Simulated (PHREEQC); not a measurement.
Consider water at 25 °C with 0.98 mmol/kgw NaBF4 and 0.18 mmol/kgw KHCO3. Closed to the air; pH follows from the charge balance.

Model: ion-association model, phreeqc.dat, run in PHREEQC.

Each row changes one thing in this solution. No solid was allowed to form.

```json
[
 {"case": "as made", "pH": "3.19", "ionic strength (mol/kgw)": "0.00183", "F- (mol/kgw)": "0.00155", "HF (mol/kgw)": "0.00142", "H3BO3 (mol/kgw)": "0.000712", "BF4- (mol/kgw)": "0.000177"},
 {"case": "NaBF4 from 0.00098 to 0.0098 mol/kgw", "pH": "2.97", "ionic strength (mol/kgw)": "0.0111", "F- (mol/kgw)": "0.00249", "HF (mol/kgw)": "0.00355", "H3BO3 (mol/kgw)": "0.00119", "BF4- (mol/kgw)": "0.00754"},
 {"case": "NaBF4 from 0.00098 to 0.00196 mol/kgw", "pH": "…", "ionic strength (mol/kgw)": "0.00295", "F- (mol/kgw)": "0.00188", "HF (mol/kgw)": "0.00204", "H3BO3 (mol/kgw)": "0.000901", "BF4- (mol/kgw)": "0.000813"},
 {"case": "KHCO3 from 0.00018 to 3.6e-05 mol/kgw", "pH": "3.15", "ionic strength (mol/kgw)": "0.00175", "F- (mol/kgw)": "0.00146", "HF (mol/kgw)": "0.00147", "H3BO3 (mol/kgw)": "0.000705", "BF4- (mol/kgw)": "0.000186"},
 {"case": "KHCO3 replaced by KHSO4 at the same molality", "pH": "…", "ionic strength (mol/kgw)": "0.00216", "F- (mol/kgw)": "0.00136", "HF (mol/kgw)": "0.00154", "H3BO3 (mol/kgw)": "0.000696", "BF4- (mol/kgw)": "0.000196"},
 {"case": "0.0007 mol/kgw NaH2PO4 added", "pH": "3.21", "ionic strength (mol/kgw)": "0.00251", "F- (mol/kgw)": "0.00159", "HF (mol/kgw)": "0.00139", "H3BO3 (mol/kgw)": "0.000715", "BF4- (mol/kgw)": "0.000173"},
 {"case": "1.4e-05 mol/kgw NH3 added", "pH": "3.20", "ionic strength (mol/kgw)": "0.00184", "F- (mol/kgw)": "0.00156", "HF (mol/kgw)": "0.00141", "H3BO3 (mol/kgw)": "0.000713", "BF4- (mol/kgw)": "0.000176"},
 {"case": "KHCO3 from 0.00018 to 0.00027 mol/kgw", "pH": "3.22", "ionic strength (mol/kgw)": "0.00188", "F- (mol/kgw)": "0.00161", "HF (mol/kgw)": "0.00138", "H3BO3 (mol/kgw)": "0.000717", "BF4- (mol/kgw)": "0.000172"},
 {"case": "NaBF4 from 0.00098 to 0.000882 mol/kgw", "pH": "3.21", "ionic strength (mol/kgw)": "0.00170", "F- (mol/kgw)": "0.00149", "HF (mol/kgw)": "0.00131", "H3BO3 (mol/kgw)": "0.000677", "BF4- (mol/kgw)": "0.000130"}
]
```

**Question.** What belongs in the gaps?

**Answer.** 
- NaBF4 from 0.00098 to 0.00196 mol/kgw, pH: 3.11
- KHCO3 replaced by KHSO4 at the same molality, pH: 3.10

Complexes and solids missing from the database can't appear. Real BF4- forms and hydrolyses slowly; the run takes it at equilibrium.
